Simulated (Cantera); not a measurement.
Standard-state values (1 bar) from the NASA 1993 polynomials, evaluated with Cantera. Values are per mole of reaction as written; species without (g) are pure solids or liquids, kept so even where they would boil at 1 bar. NbO: taken at fixed stoichiometry.

Problem. Between 2150 and 2650 K, where is each reaction favourable under standard conditions?
- 2 Nb2O5 + 6 H(g) → 3 H2O2(g) + 4 NbO

Solution. 
- 2 Nb2O5 + 6 H(g) → 3 H2O2(g) + 4 NbO: ΔG° is 827 kJ at 2150 K and 952 kJ at 2650 K; it stays positive (K < 1). ΔH° is 304 kJ and ΔS° -245 J/K at 2650 K.
